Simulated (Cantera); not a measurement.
A freely propagating, adiabatic, planar premixed flame of CH₄ : H₂ : O₂ : N₂ = 1 : 0.075 : 3.13 : 11 (molar parts), unburnt at 475 K and 1.01 bar; mixture-averaged transport, grid criteria slope 0.08 and curve 0.16, no radiation.

Computed with Cantera and GRI-Mech 3.0 (53 species, 325 reactions). Burning velocities carry a grid error of a few per cent, more on coarse grids.

Q: Predict: laminar burning velocity; thermal thickness; peak x(CH₂CO); peak x(H₂O₂); peak x(O).

A: 
```json
{
  "laminar_burning_velocity": "52.2 cm/s",
  "thermal_thickness": "0.474 mm",
  "peak x(CH₂CO)": "4.56e-5",
  "peak x(H₂O₂)": "2.93e-5",
  "peak x(O)": "0.00352"
}
```
